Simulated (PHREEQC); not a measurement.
PHREEQC input (ion-association model, phreeqc.dat):

```
SOLUTION 1
  temp 35
  units mol/kgw
  pH 7 charge
  Cl 0.2311
  Al 0.064
  K 0.0011
END
```

Output (species under 1e-10 mol/kgw left out):

```
Initial solution 1.

-----------------------------Solution composition------------------------------

	Elements           Molality       Moles

	Al                6.400e-02   6.400e-02
	Cl                2.311e-01   2.311e-01
	K                 1.100e-03   1.100e-03

----------------------------Description of solution----------------------------

                                       pH  =   1.535      Charge balance
                                       pe  =   4.000
    Specific Conductance (µS/cm,  35°C)  = 33391
                        Density (g/cm³)  =   1.00223
                               Volume (L)  =   1.00775
                        Activity of water  =   0.994
                 Ionic strength (mol/kgw)  =   4.231e-01
                       Mass of water (kg)  =   1.000e+00
                 Total alkalinity (eq/kg)  =  -3.800e-02
                       Temperature (°C)  =  35.00
                  Electrical balance (eq)  =   7.251e-16
 Percent error, 100*(Cat-|An|)/(Cat+|An|)  =   0.00
                               Iterations  =  12
                                  Total H  = 1.110505e+02
                                  Total O  = 5.550623e+01

----------------------------Distribution of species----------------------------

                                               Log       Log       Log    mole V
   Species          Molality    Activity  Molality  Activity     Gamma  cm³/mol

   H+              3.802e-02   2.916e-02    -1.420    -1.535    -0.115      0.00
   H2O             5.551e+01   9.943e-01     1.744    -0.002     0.000     18.12
Al            6.400e-02
   Al+3            6.398e-02   5.883e-03    -1.194    -2.230    -1.036    -41.01
   AlOH+2          1.591e-05   3.768e-06    -4.798    -5.424    -0.626    -27.02
   Al(OH)2+        3.284e-09   2.291e-09    -8.484    -8.640    -0.156     (0)
Cl            2.311e-01
   Cl-             2.311e-01   1.518e-01    -0.636    -0.819    -0.183     18.86
K             1.100e-03
   K+              1.100e-03   7.160e-04    -2.959    -3.145    -0.186      9.79

------------------------------Saturation indices-------------------------------

  Phase               SI** log IAP   log K(308 K,   1 atm)

  Al(OH)3(a)       -7.80      2.37   10.17  Al(OH)3
  Gibbsite         -5.20      2.37    7.57  Al(OH)3
  H2(g)           -11.14    -14.26   -3.12  H2
  H2O(g)           -1.26     -0.00    1.26  H2O
  O2(g)           -57.78    -60.74   -2.96  O2
  Sylvite          -4.91     -3.96    0.95  KCl

**For a gas, SI = log10(fugacity). Fugacity = pressure * phi / 1 atm.
  For ideal gases, phi = 1.
```

Precipitation was switched off in this run. Species that the database lacks are ignored. Rows of some solids may be left out of the saturation table. The pe isn't typed and stays at its default of 4, so the indices of metals, sulfur and redox gases mean little. Solids whose constants lack an enthalpy keep their 25 °C log K in the table.
